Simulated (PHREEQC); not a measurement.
# Silver or lead bath

Solution (20 °C): 1.8e-06 mol/kgw PbCl2, 0.00076 mol/kgw KBr and 0.00076 mol/kgw Zn(NO3)2. Closed to the air; pH follows from the charge balance.

The numbers come from PHREEQC with the ion-association model, wateq4f.dat.

Give the saturation index SI = log(IAP/K) of Zn(OH)2-a (Zn(OH)2), Zn(OH)2-e (Zn(OH)2), Zincite(c) (ZnO), before anything precipitates. Which could form?

Zn(OH)2-a -3.37; Zn(OH)2-e -2.42; Zincite(c) -2.34. All of them are undersaturated. (pH 6.15.)
